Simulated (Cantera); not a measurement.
# Reactions in the system B-F-N-O

Source: NASA polynomial tables (part measured, part estimated), evaluated in Cantera. Values are per mole of reaction as written; species without (g) are pure solids or liquids, kept so even where they would boil at 1 bar.

BF3(g) + NO(g) = B + NF3(g) + O(g)

```csv
T (K),ΔH° (kJ),ΔS° (J/K),ΔG° (kJ),log10 K
300,1161.9,-37.4,1173.1,-204.25
1550,1181.4,-13.2,1202.0,-40.51
1650,1183.2,-12.2,1203.2,-38.09
1750,1184.9,-11.1,1204.4,-35.95
1850,1186.7,-10.1,1205.5,-34.04
1950,1188.5,-9.2,1206.4,-32.32
2050,1190.4,-8.3,1207.3,-30.76
```
